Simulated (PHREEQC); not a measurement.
Dissolve 0.066 mol/kgw KH2PO4, 0.00012 mol/kgw Na2CO3 and 0.003 mol/kgw KCl at 25 °C. Closed to the air; pH follows from the charge balance.

The numbers come from PHREEQC with the ion-association model, phreeqc.dat.

- pH: 4.70
- ionic strength: 0.0696 mol/kgw
- specific conductance: 6350 µS/cm
- density: 1.003 g/cm³
- total alkalinity: 0.240 meq/kg

```csv
species,molality,activity,log γ
K+,0.0690,0.0545,-0.102
H2PO4-,0.0654,0.0530,-0.092
Cl-,0.00300,0.00238,-0.101
HPO4-2,0.000392,0.000165,-0.376
Na+,0.000240,0.000193,-0.094
H3PO4,0.000153,0.000156,0.007
CO2,0.000117,0.000119,0.007
H+,2.37e-5,1.99e-5,-0.076
KHPO4-,2.17e-5,1.75e-5,-0.092
HCO3-,3.26e-6,2.64e-6,-0.092
NaHPO4-,7.68e-8,6.22e-8,-0.092
```

Precipitation was switched off in this run. Complexes and solids missing from the database can't appear.
